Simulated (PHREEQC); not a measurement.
Part of a PHREEQC output (ion-association model, phreeqc.dat) (species under 1e-09 mol/kgw left out):

```
Initial solution 1.

-----------------------------Solution composition------------------------------

	Elements           Molality       Moles

	F                 2.803e-01   2.803e-01
	Na                2.600e-04   2.600e-04

----------------------------Description of solution----------------------------

                                       pH  =   1.880      Charge balance
                                       pe  =   4.000
    Specific Conductance (µS/cm,  64°C)  = 10291
                        Density (g/cm³)  =   0.98305
                               Volume (L)  =   1.02296
                        Activity of water  =   0.995
                 Ionic strength (mol/kgw)  =   1.503e-02
                       Mass of water (kg)  =   1.000e+00
                 Total alkalinity (eq/kg)  =  -2.800e-01
                       Temperature (°C)  =  64.00
                  Electrical balance (eq)  =   1.720e-16
 Percent error, 100*(Cat-|An|)/(Cat+|An|)  =   0.00
                               Iterations  =  10
                                  Total H  = 1.112924e+02
                                  Total O  = 5.550622e+01

----------------------------Distribution of species----------------------------

                                               Log       Log       Log    mole V
   Species          Molality    Activity  Molality  Activity     Gamma  cm³/mol

   H+              1.477e-02   1.318e-02    -1.831    -1.880    -0.049      0.00
   H2O             5.551e+01   9.951e-01     1.744    -0.002     0.000     18.36
F             2.803e-01
   HF              2.573e-01   2.582e-01    -0.590    -0.588     0.002     13.64
   HF2-            7.975e-03   6.984e-03    -2.098    -2.156    -0.058     22.69
   F-              7.050e-03   6.154e-03    -2.152    -2.211    -0.059     -1.82
   NaF             8.030e-07   8.058e-07    -6.095    -6.094     0.002      8.21
Na            2.600e-04
   Na+             2.592e-04   2.275e-04    -3.586    -3.643    -0.057     -0.07
   NaF             8.030e-07   8.058e-07    -6.095    -6.094     0.002      8.21

------------------------------Saturation indices-------------------------------

  Phase               SI** log IAP   log K(337 K,   1 atm)

  H2(g)           -11.92    -15.06   -3.14  H2
  H2O(g)           -0.63     -0.00    0.63  H2O
  O2(g)           -48.06    -51.14   -3.08  O2

**For a gas, SI = log10(fugacity). Fugacity = pressure * phi / 1 atm.
  For ideal gases, phi = 1.
```

Question: What share of the F does its main species hold, and what mean charge does dissolved F carry?

Answer: HF holds 92 % of the F; over all its species the charge per F is -0.05.

This is a speciation only: nothing precipitates in the calculation. Species that the database lacks are ignored. Constants without temperature data keep their 25 °C values here. Rows of some solids may be left out of the saturation table. The pe isn't typed and stays at its default of 4, so the indices of metals, sulfur and redox gases mean little. The printed conductance leaves out ions that have no diffusion coefficient in the database. Solids whose constants lack an enthalpy keep their 25 °C log K in the table.
